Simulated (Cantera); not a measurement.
Charge: 1 mol SrF₂, 0.02 mol HF, 10 mol N₂, at 1000 Pa.

Method: chemical equilibrium by Gibbs-energy minimisation in Cantera with the NASA 1993 tables (ideal gas, pure condensed phases). Candidate condensed phases: Sr, SrF₂; 24 gas species. Rates play no part. All values below are at 1375 °C.

Base state: N₂ 0.995, SrF₂ 0.00340, HF 0.00199 (mole fractions); condensed: SrF₂(s).

**Question.** What changes in the equilibrium state with this change: SrF₂ replaced by CuF₂?

**Answer.** 
```json
[
 {"species": "N₂", "before": "0.995", "after": "0.889"},
 {"species": "CuF₂", "before": "0", "after": "0.0682"},
 {"species": "F", "before": "8.57e-7", "after": "0.0206"},
 {"species": "CuF", "before": "0", "after": "0.0206"},
 {"species": "SrF₂", "before": "0.00340", "after": "0"},
 {"species": "HF", "before": "0.00199", "after": "0.00178"},
 {"species": "SrF₂(s), mol", "before": "0.966", "after": "0"}
]
```
Further candidate phases: Cu, CuF₂.
